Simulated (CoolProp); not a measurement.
A single-stage vapour-compression cycle with the fluid: evaporating at 328.15 K (dew point), condensing at 363.15 K (bubble point), superheat 2 K, subcooling 8 K, compressor efficiency 0.85, no pressure losses. The same conditions are run with several fluids, on thermodynamics alone (safety and materials aside).

Model: reference Helmholtz-energy equation of state of each fluid (acetone: Lemmon 2006; R1336mzz(Z): McLinden 2020; isobutene: Lemmon 2005; R236EA: Rui 2013; R114: Platzer 1990; hydrogen sulfide: Lemmon 2006), in CoolProp. The equations of Platzer and Polt are older, rougher fits.

| fluid | cooling COP | pressure ratio | discharge temperature (K) | refrigerating effect (kJ/kg) | volumetric capacity (kJ/m³) |
|---|---|---|---|---|---|
| acetone | (withheld) | 2.93 | 376.3 | 444 | (withheld) |
| R1336mzz(Z) | 7.03 | 2.64 | 363.1 | 120 | 1650 |
| isobutene | (withheld) | 2.18 | (withheld) | 254 | 4230 |
| R236EA | 6.70 | 2.41 | 363.1 | 104 | 3480 |
| R114 | 6.75 | 2.27 | 363.2 | 87.6 | 3190 |
| hydrogen sulfide | 5.64 | 1.92 | 397.0 | 270 | 18500 |

Question: Fill in the missing entries.

Answer: 
- acetone, cooling COP: 7.51
- acetone, volumetric capacity (kJ/m³): 966
- isobutene, cooling COP: 6.83
- isobutene, discharge temperature (K): 364.0

The compression ends wet for: R1336mzz(Z); R236EA; R114.
